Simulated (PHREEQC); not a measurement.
Solution (5 °C): 0.0053 mol FeSO4, 0.00085 mol Rb2SO4 and 0.00017 mol CsI per kg of water. Closed to the air; pH follows from the charge balance.

All values are PHREEQC results (ion-association model, wateq4f.dat), not measurements.

### Question
The ionic strength comes out as 0.0201 mol/kgw. What activity coefficients do SO4-2, Rb+, Cs+, I-, Fe+2 get?

### Answer
SO4-2 0.59, Rb+ 0.87, Cs+ 0.87, I- 0.87, Fe+2 0.60.

No solid was allowed to form. Away from 25 °C the constants follow the database's enthalpies or fits; those with neither stay at their 25 °C values.
